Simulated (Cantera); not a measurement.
What does this Cantera script print?

```python
import numpy as np
import cantera as ct

gas = ct.Solution("gri30.yaml")


def delay(T, t_max=10):
    gas.TPX = T, 500000, {'C2H4': 1, 'O2': 3.57, 'N2': 13.9}
    reactor = ct.IdealGasConstPressureReactor(gas, clone=False)
    net = ct.ReactorNet([reactor])
    net.rtol, net.atol = 1e-8, 1e-16
    while net.time < t_max:
        t_old, T_old = net.time, reactor.T
        net.step()
        if reactor.T > T + 400:  # ignition: a rise of 400 K
            return t_old + (T + 400 - T_old) / (reactor.T - T_old) * (net.time - t_old)
    return np.nan


taus = []
for T in [1223, 1273, 1323, 1373, 1423, 1473, 1523, 1573, 1623, 1673]:
    taus.append(delay(T))
    print(f"T0 = {T:6g} K   tau = {taus[-1]:.4e} s")
```

It prints:

```
T0 =   1223 K   tau = 4.1966e-04 s
T0 =   1273 K   tau = 1.3197e-04 s
T0 =   1323 K   tau = 4.8877e-05 s
T0 =   1373 K   tau = 2.4575e-05 s
T0 =   1423 K   tau = 1.5358e-05 s
T0 =   1473 K   tau = 1.0782e-05 s
T0 =   1523 K   tau = 8.1034e-06 s
T0 =   1573 K   tau = 6.3683e-06 s
T0 =   1623 K   tau = 5.1647e-06 s
T0 =   1673 K   tau = 4.2874e-06 s
```

Model: GRI-Mech 3.0 (53 species, 325 reactions), integrated in Cantera. GRI-Mech 3.0 was tuned for natural gas; its chemistry of ethylene as a main component is partial and can be far from experiment. Where the delays flatten at high temperature, the 400 K rule measures the pace of heat release, not the induction time.
